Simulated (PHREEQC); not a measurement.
PHREEQC input (Pitzer model, pitzer.dat):

```
SOLUTION 1
  temp 15
  units mol/kgw
  pH 7 charge
  Br 0.94
  Li 0.77
  Cl 5.4
  Ca 2.7
  K 0.17
END
```

Output (species under 1e-10 mol/kgw left out):

```
Initial solution 1.

-----------------------------Solution composition------------------------------

	Elements           Molality       Moles

	Br                9.400e-01   9.400e-01
	Ca                2.700e+00   2.700e+00
	Cl                5.400e+00   5.400e+00
	K                 1.700e-01   1.700e-01
	Li                7.700e-01   7.700e-01

----------------------------Description of solution----------------------------

                                       pH  =   5.607      Charge balance
                                       pe  =   4.000
    Specific Conductance (µS/cm,  15°C)  = 119192
                        Density (g/cm³)  =   1.26170
                               Volume (L)  =   1.09913
                        Activity of water  =   0.717
                 Ionic strength (mol/kgw)  =   9.040e+00
                       Mass of water (kg)  =   1.000e+00
                 Total alkalinity (eq/kg)  =   1.165e-16
                       Temperature (°C)  =  15.00
                  Electrical balance (eq)  =   1.782e-13
 Percent error, 100*(Cat-|An|)/(Cat+|An|)  =   0.00
                               Iterations  =   9
                         Gamma iterations  =   6
                      Osmotic coefficient  =   1.84720
                         Density of water  =   0.99910
                                  Total H  = 1.110124e+02
                                  Total O  = 5.550622e+01

----------------------------Distribution of species----------------------------

                                                    MacInnes  MacInnes
                                MacInnes       Log       Log       Log    mole V
   Species          Molality    Activity  Molality  Activity     Gamma  cm³/mol

   OH-             1.677e-07   1.317e-09    -6.776    -8.880    -2.105      7.79
   H+              1.677e-07   2.471e-06    -6.776    -5.607     1.169      0.00
   H2O             5.551e+01   7.174e-01     1.744    -0.144     0.000     18.03
Br            9.400e-01
   Br-             9.400e-01   9.493e-01    -0.027    -0.023     0.004     25.85
Ca            2.700e+00
   Ca+2            2.700e+00   3.365e+01     0.431     1.527     1.096    -14.10
Cl            5.400e+00
   Cl-             5.400e+00   3.667e+00     0.732     0.564    -0.168     20.27
K             1.700e-01
   K+              1.700e-01   1.873e-01    -0.770    -0.727     0.042     13.65
Li            7.700e-01
   Li+             7.700e-01   6.763e+00    -0.114     0.830     0.944      0.25

------------------------------Saturation indices-------------------------------

  Phase               SI** log IAP   log K(288 K,   1 atm)

  H2O(g)           -1.91     -0.14    1.77  H2O
  Portlandite     -11.04    -16.23   -5.19  Ca(OH)2
  Sylvite          -0.95     -0.16    0.78  KCl

**For a gas, SI = log10(fugacity). Fugacity = pressure * phi / 1 atm.
  For ideal gases, phi = 1.
```

This is a speciation only: nothing precipitates in the calculation. Complexes and solids missing from the database can't appear. Rows of some solids may be left out of the saturation table. The pe isn't typed and stays at its default of 4, so the indices of metals, sulfur and redox gases mean little. Solids whose constants lack an enthalpy keep their 25 °C log K in the table.
